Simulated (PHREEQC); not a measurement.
Predominance of As at 40 °C: total As 0.003 mol/kgw, in an inert sodium salt; pH is set by adding NaOH or an inert acid, and the ionic strength runs from 0.11 to 0.58 mol/kgw over the map. No CO2 enters from the air. The second axis is pe, inside the stability field of water, with full redox equilibrium. Only these solids could form: Arsenolite, As_native.  Each point names the form that holds most of the As.

Model: ion-association model, wateq4f.dat, run in PHREEQC.

Q: Which form predominates at each of these points? (1) pH 13, pe 5 (Eh 0.31 V); (2) pH 13, pe -9 (Eh -0.56 V); (3) pH 5, pe 6 (Eh 0.37 V); (4) pH 8, pe 1 (Eh 0.06 V).

A: (1) AsO4-3; (2) AsO4-3; (3) H2AsO4-; (4) HAsO4-2.

Phases and species missing from the database can't appear, and slow reactions may keep a real system off this map. Away from 25 °C the constants follow the database's enthalpies or fits; those with neither stay at their 25 °C values.
